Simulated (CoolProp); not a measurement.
A single-stage vapour-compression cycle with R1234ze(Z): evaporating at 310.15 K (dew point), condensing at 364.15 K (bubble point), superheat 0 K, subcooling 0 K, compressor efficiency 0.8, no pressure losses. Each further row changes one setting.

Values from CoolProp's reference Helmholtz-energy equation of state, Akasaka 2019.

| case | cooling COP | pressure ratio | discharge temperature (K) | refrigerating effect (kJ/kg) | volumetric capacity (kJ/m³) |
|---|---|---|---|---|---|
| as stated | 3.34 | 4.20 | 367.9 | 122 | 1580 |
| evaporating temperature 315.15 K | 3.85 | 3.60 | 367.4 | 126 | 1880 |
| condensing temperature 359.15 K | 3.84 | 3.75 | 362.8 | 130 | 1680 |
| subcooling 5 K | 3.55 | 4.20 | 367.9 | 130 | 1680 |
| superheat 10 K | 3.42 | 4.20 | 377.4 | 132 | 1630 |
| compressor efficiency 0.7 | 2.92 | 4.20 | 372.3 | 122 | 1580 |
